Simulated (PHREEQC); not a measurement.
Dissolve 0.2 mol/kgw LiBr, 0.156 mol/kgw KCl and 6.4e-06 mol/kgw H4SiO4 at 25 °C. Closed to the air; pH follows from the charge balance.

Model: Pitzer model, pitzer.dat, run in PHREEQC.

**Question.** Give the saturation index SI = log(IAP/K) of SiO2(a) (SiO2), Sylvite (KCl), before anything precipitates. Which could form?

**Answer.** SiO2(a) -2.49; Sylvite -2.83. All of them are undersaturated. (pH 6.92.)

A positive SI says that a solid can form, not how fast.
